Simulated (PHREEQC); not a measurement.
PHREEQC input (ion-association model, phreeqc.dat):

```
SOLUTION 1
  temp 25
  units mol/kgw
  pH 7 charge
  B 0.043
  F 0.172
  Cu(2) 0.012
  Cl 0.31
  Na 0.31
END
```

Output (species under 1e-12 mol/kgw left out):

```
Initial solution 1.

-----------------------------Solution composition------------------------------

	Elements           Molality       Moles

	B                 4.300e-02   4.300e-02
	Cl                3.100e-01   3.100e-01
	Cu(2)             1.200e-02   1.200e-02
	F                 1.720e-01   1.720e-01
	Na                3.100e-01   3.100e-01

----------------------------Description of solution----------------------------

                                       pH  =   1.853      Charge balance
                                       pe  =   4.000
    Specific Conductance (µS/cm,  25°C)  = 34166
                        Density (g/cm³)  =   1.01426
                               Volume (L)  =   1.00838
                        Activity of water  =   0.988
                 Ionic strength (mol/kgw)  =   3.591e-01
                       Mass of water (kg)  =   1.000e+00
                 Total alkalinity (eq/kg)  =  -1.480e-01
                       Temperature (°C)  =  25.00
                  Electrical balance (eq)  =  -1.149e-11
 Percent error, 100*(Cat-|An|)/(Cat+|An|)  =  -0.00
                               Iterations  =   9
                                  Total H  = 1.110457e+02
                                  Total O  = 5.551333e+01

----------------------------Distribution of species----------------------------

                                               Log       Log       Log    mole V
   Species          Molality    Activity  Molality  Activity     Gamma  cm³/mol

   H+              1.807e-02   1.402e-02    -1.743    -1.853    -0.110      0.00
   OH-             1.082e-12   7.134e-13   -11.966   -12.147    -0.181     -3.18
   H2O             5.551e+01   9.881e-01     1.744    -0.005     0.000     18.07
B             4.300e-02
   BF4-            3.945e-02   2.883e-02    -1.404    -1.540    -0.136     (0)
   H3BO3           1.652e-03   1.795e-03    -2.782    -2.746     0.036     39.23
   BF3OH-          1.646e-03   1.203e-03    -2.783    -2.920    -0.136     (0)
   BF2(OH)2-       2.553e-04   1.866e-04    -3.593    -3.729    -0.136     (0)
   BF(OH)3-        4.052e-07   2.961e-07    -6.392    -6.529    -0.136     (0)
   H2BO3-          1.008e-10   7.366e-11    -9.997   -10.133    -0.136     (0)
Cl            3.100e-01
   Cl-             3.075e-01   2.069e-01    -0.512    -0.684    -0.172     18.59
   CuCl+           2.188e-03   1.476e-03    -2.660    -2.831    -0.171      1.41
   CuCl2           1.509e-04   1.639e-04    -3.821    -3.785     0.036     31.02
   CuCl3-          1.784e-07   1.203e-07    -6.749    -6.920    -0.171     (0)
   CuCl4-2         5.155e-10   1.248e-10    -9.288    -9.904    -0.616     (0)
Cu(2)         1.200e-02
   Cu+2            9.634e-03   2.650e-03    -2.016    -2.577    -0.561    -25.56
   CuCl+           2.188e-03   1.476e-03    -2.660    -2.831    -0.171      1.41
   CuCl2           1.509e-04   1.639e-04    -3.821    -3.785     0.036     31.02
   CuF+            2.735e-05   1.999e-05    -4.563    -4.699    -0.136     (0)
   CuCl3-          1.784e-07   1.203e-07    -6.749    -6.920    -0.171     (0)
   CuOH+           2.769e-09   1.868e-09    -8.558    -8.729    -0.171     (0)
   CuCl4-2         5.155e-10   1.248e-10    -9.288    -9.904    -0.616     (0)
   Cu2(OH)2+2      5.351e-12   1.527e-12   -11.272   -11.816    -0.545     (0)
F             1.720e-01
   BF4-            3.945e-02   2.883e-02    -1.404    -1.540    -0.136     (0)
   HF              8.023e-03   8.715e-03    -2.096    -2.060     0.036     12.50
   BF3OH-          1.646e-03   1.203e-03    -2.783    -2.920    -0.136     (0)
   F-              6.288e-04   4.145e-04    -3.202    -3.382    -0.181     -0.78
   BF2(OH)2-       2.553e-04   1.866e-04    -3.593    -3.729    -0.136     (0)
   NaF             4.930e-05   5.355e-05    -4.307    -4.271     0.036      7.26
   CuF+            2.735e-05   1.999e-05    -4.563    -4.699    -0.136     (0)
   HF2-            1.896e-05   1.386e-05    -4.722    -4.858    -0.136     22.60
   BF(OH)3-        4.052e-07   2.961e-07    -6.392    -6.529    -0.136     (0)
Na            3.100e-01
   Na+             3.100e-01   2.245e-01    -0.509    -0.649    -0.140     -0.75
   NaF             4.930e-05   5.355e-05    -4.307    -4.271     0.036      7.26

------------------------------Saturation indices-------------------------------

  Phase               SI** log IAP   log K(298 K,   1 atm)

  H2(g)           -11.76    -14.86   -3.10  H2
  H2O(g)           -1.51     -0.01    1.50  H2O
  Halite           -2.90     -1.33    1.57  NaCl
  O2(g)           -59.78    -62.68   -2.89  O2

**For a gas, SI = log10(fugacity). Fugacity = pressure * phi / 1 atm.
  For ideal gases, phi = 1.
```

Precipitation was switched off in this run. Real BF4- forms and hydrolyses slowly; the run takes it at equilibrium. Rows of some solids may be left out of the saturation table. The pe isn't typed and stays at its default of 4, so the indices of metals, sulfur and redox gases mean little. The printed conductance leaves out ions that have no diffusion coefficient in the database.
